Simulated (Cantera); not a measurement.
## Equilibrium for titanium nitride, carbide and oxide coatings: TiCl4 + N2 + H2

A closed system holds: 1 mol TiCl4, 1.7 mol N2, a varied amount of H2, held at 1050 °C and 2500 Pa.

Cantera equilibrium calculation (NASA polynomials, part measured and part estimated; ideal gas, pure solids and liquids). Candidate condensed phases: NH4Cl, Ti, TiCl2, TiCl3, TiCl4, TiN; 17 gas species. The tables' values for TiCl2 are old estimates; treat these amounts as uncertain. TiN: taken at fixed stoichiometry. Equilibrium is a limit: real reactors are often held back by kinetics, nucleation or transport.

| n(H2) (mol) | x H2 | x HCl | x N2 | x TiCl4 | x TiCl3 | x TiCl2 | x H | x Cl | n TiN(s) |
|---|---|---|---|---|---|---|---|---|---|
| 1.7 | 0.144 | 0.433 | 0.311 | 0.0770 | 0.0357 | 1.40e-5 | 3.81e-6 | 9.59e-6 | 0.468 |
| 2.2 | 0.192 | 0.453 | 0.271 | 0.0557 | 0.0285 | 1.24e-5 | 4.40e-6 | 8.69e-6 | 0.558 |
| 3 | 0.263 | 0.458 | 0.224 | 0.0343 | 0.0203 | 1.02e-5 | 5.14e-6 | 7.52e-6 | 0.668 |
| 4.1 | 0.347 | 0.440 | 0.182 | 0.0185 | 0.0131 | 7.87e-6 | 5.91e-6 | 6.28e-6 | 0.771 |
| 5.5 | 0.434 | 0.402 | 0.147 | 0.00913 | 0.00792 | 5.83e-6 | 6.61e-6 | 5.12e-6 | 0.852 |
| 7.3 | 0.521 | 0.352 | 0.119 | 0.00415 | 0.00451 | 4.15e-6 | 7.24e-6 | 4.10e-6 | 0.909 |
| 9.9 | 0.610 | 0.292 | 0.0936 | 0.00163 | 0.00230 | 2.75e-6 | 7.84e-6 | 3.15e-6 | 0.949 |
| 13 | 0.682 | 0.241 | 0.0750 | 0.000669 | 0.00121 | 1.87e-6 | 8.29e-6 | 2.45e-6 | 0.969 |
| 18 | 0.756 | 0.186 | 0.0570 | 0.000224 | 0.000552 | 1.16e-6 | 8.72e-6 | 1.80e-6 | 0.984 |
| 24 | 0.809 | 0.146 | 0.0443 | 8.36e-5 | 0.000272 | 7.52e-7 | 9.02e-6 | 1.36e-6 | 0.990 |
| 32 | 0.853 | 0.113 | 0.0342 | 3.10e-5 | 0.000134 | 4.89e-7 | 9.26e-6 | 1.03e-6 | 0.994 |
| 43 | 0.888 | 0.0863 | 0.0260 | 1.11e-5 | 6.41e-5 | 3.14e-7 | 9.45e-6 | 7.71e-7 | 0.997 |
| 58 | 0.915 | 0.0653 | 0.0196 | 3.93e-6 | 3.04e-5 | 2.00e-7 | 9.59e-6 | 5.74e-7 | 0.998 |
x: gas mole fraction; n: condensed amount in mol.

From 1.7 mol H2 to 58 mol H2 the condensed part is TiN(s). The main Ti-bearing gas is TiCl4 at 1.7 mol H2 and TiCl3 at 58 mol H2. The share of Ti in condensed phases is highest at 58 mol H2 (99.8 %) and lowest at 1.7 mol H2 (46.8 %).
